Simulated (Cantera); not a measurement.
Mixture: C2H4 : O2 : N2 = 1 : 2.31 : 8.68 (molar parts), at 9.87 atm, adiabatic and at constant pressure. Ignition delay is the time to a rise of 400 K.

Model: GRI-Mech 3.0 (53 species, 325 reactions), integrated in Cantera. GRI-Mech 3.0 was tuned for natural gas; its chemistry of ethylene as a main component is partial and can be far from experiment.

What does this change do: constant volume in place of constant pressure?


```tsv
quantity	before	after
delay at 1075 K	18.1 ms	18.0 ms
delay at 1225 K	0.510 ms	0.508 ms
delay at 1375 K	22.7 µs	22.2 µs
delay at 1525 K	4.40 µs	4.17 µs
delay at 1675 K	2.04 µs	1.90 µs
apparent activation energy between 1600 and 1750 K	94 kJ/mol	96 kJ/mol
```
